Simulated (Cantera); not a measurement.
Feed: 1 mol Si3N4, 0.36 mol CO2, 7.4 mol H2, 0.041 mol H2O, held at 11.0 Pa.

Cantera equilibrium calculation (NASA polynomials, part measured and part estimated; ideal gas, pure solids and liquids). Candidate condensed phases: C, C6H6, C7H8, C8H18, H2O, Si, SiC, SiO2, Si2N2O, Si3N4; 151 gas species. Mutual solubility and eutectic melting of coexisting phases are not modelled. Equilibrium is a limit: real reactors are often held back by kinetics, nucleation or transport.

Over these rows the condensed part is SiC(s) + Si2N2O(s) + Si3N4(s). Partial pressures as log10 of bar:

```
T (K)  1000/T (1/K)  log p SiO  log p H2  log p N2
-----  ------------  ---------  --------  --------
1125         0.8889     -12.53     -3.99     -5.16
1175         0.8511          ?     -3.99     -5.16
1225         0.8163     -10.32     -3.99     -5.16
1275         0.7843      -9.34     -3.99     -5.16
1325         0.7547      -8.45     -3.99     -5.16
1375         0.7273      -7.61     -3.99     -5.16
```

Problem. Fit log p(SiO) = a + b·(1000/T) to the five rows, give the apparent enthalpy, and predict the row at 1175 K.

Solution. Means: 1000/T = 0.7943, log p = -9.650. Sxy = -0.474488, Sxx = 0.0155903, so b = -30.43 and a = -9.650 − (-30.43)×0.7943 = 14.52.
Apparent enthalpy: −19.145 × (-30.43) = 583 kJ/mol. With the condensed phases at unit activity, Si2N2O(s) = SiO(g) + 1/3 Si3N4(s) + 1/3 N2(g) links this pressure to the main gases: over the six rows their terms move log p by +0.00 in all, so the slope is close to that reaction's ΔH°. The five rows lie within 0.01 of the line.
Prediction at 1175 K: 14.52 + (-30.43)×0.8511 = -11.38. The computed value is -11.38, 0.00 from the line.
